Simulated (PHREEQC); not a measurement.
Part of a PHREEQC output (ion-association model, wateq4f.dat) (species under 1e-09 mol/kgw left out):

```
Initial solution 1.

-----------------------------Solution composition------------------------------

	Elements           Molality       Moles

	B                 3.000e-02   3.000e-02
	F                 1.200e-01   1.200e-01
	Na                3.000e-02   3.000e-02

----------------------------Description of solution----------------------------

                                       pH  =   2.849      Charge balance
                                       pe  =   4.000
                        Activity of water  =   0.999
                 Ionic strength (mol/kgw)  =   3.159e-02
                       Mass of water (kg)  =   1.000e+00
                 Total alkalinity (eq/kg)  =  -9.000e-02
                       Temperature (°C)  =  25.00
                  Electrical balance (eq)  =  -1.825e-11
 Percent error, 100*(Cat-|An|)/(Cat+|An|)  =  -0.00
                               Iterations  =   9
                                  Total H  = 1.110260e+02
                                  Total O  = 5.551302e+01

----------------------------Distribution of species----------------------------

                                               Log       Log       Log    mole V
   Species          Molality    Activity  Molality  Activity     Gamma  cm³/mol

   H+              1.625e-03   1.417e-03    -2.789    -2.849    -0.059      0.00
   H2O             5.551e+01   9.988e-01     1.744    -0.001     0.000     18.07
B             3.000e-02
   BF4-            2.628e-02   2.190e-02    -1.580    -1.660    -0.079     (0)
   BF3OH-          1.922e-03   1.602e-03    -2.716    -2.795    -0.079     (0)
   H3BO3           1.276e-03   1.286e-03    -2.894    -2.891     0.003     (0)
   BF2(OH)2-       5.224e-04   4.354e-04    -3.282    -3.361    -0.079     (0)
   BF(OH)3-        1.453e-06   1.211e-06    -5.838    -5.917    -0.079     (0)
F             1.200e-01
   BF4-            2.628e-02   2.190e-02    -1.580    -1.660    -0.079     (0)
   HF              4.991e-03   5.027e-03    -2.302    -2.299     0.003     (0)
   F-              2.813e-03   2.365e-03    -2.551    -2.626    -0.075     (0)
   BF3OH-          1.922e-03   1.602e-03    -2.716    -2.795    -0.079     (0)
   BF2(OH)2-       5.224e-04   4.354e-04    -3.282    -3.361    -0.079     (0)
   H2F2            6.538e-05   6.586e-05    -4.185    -4.181     0.003     (0)
   HF2-            5.426e-05   4.562e-05    -4.266    -4.341    -0.075     (0)
   NaF             3.437e-05   3.462e-05    -4.464    -4.461     0.003     (0)
   BF(OH)3-        1.453e-06   1.211e-06    -5.838    -5.917    -0.079     (0)
Na            3.000e-02
   Na+             2.997e-02   2.544e-02    -1.523    -1.594    -0.071     (0)
   NaF             3.437e-05   3.462e-05    -4.464    -4.461     0.003     (0)

------------------------------Saturation indices-------------------------------

  Phase               SI** log IAP   log K(298 K,   1 atm)

  H2(g)           -13.70    -16.85   -3.15  H2
  H2O(g)           -1.51     -0.00    1.51  H2O
  O2(g)           -55.79    -58.69   -2.89  O2

**For a gas, SI = log10(fugacity). Fugacity = pressure * phi / 1 atm.
  For ideal gases, phi = 1.
```

**Question.** What share of the B does its main species hold, and what mean charge does dissolved B carry?

**Answer.** BF4- holds 88 % of the B; over all its species the charge per B is -0.96.

Precipitation was switched off in this run. Real BF4- forms and hydrolyses slowly; the run takes it at equilibrium. Rows of some solids may be left out of the saturation table. The pe isn't typed and stays at its default of 4, so the indices of metals, sulfur and redox gases mean little.
